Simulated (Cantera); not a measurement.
A perfectly stirred reactor is fed with 2.57 % C2H6, 20.5 % O2, 77.0 % N2, equivalence ratio 0.44, at 0.326 atm; it is adiabatic with a 375 K inlet, and is followed from long to short residence time, starting on the burning branch (τ in s: 0.024, 0.012, 0.0056, 0.0027, 0.0013, 0.00064, 0.00031, 0.00015, 7.3e-05, 3.6e-05).

Detailed kinetics in Cantera: GRI-Mech 3.0 (53 species, 325 reactions).

One state of this run: T (K) = 1318; x C2H6 = 0.000118; x O2 = 0.119; x CH2CO = 3.51e-5; x HCN = 6.35e-9; x C2H2 = 1.06e-6. x: mole fraction; the columns are a selection and need not sum to one.

Question: Which value of τ (s) does it belong to?
A) 0.0027
B) 3.6e-5
C) 0.00064
D) 0.012

Answer: A, 0.0027
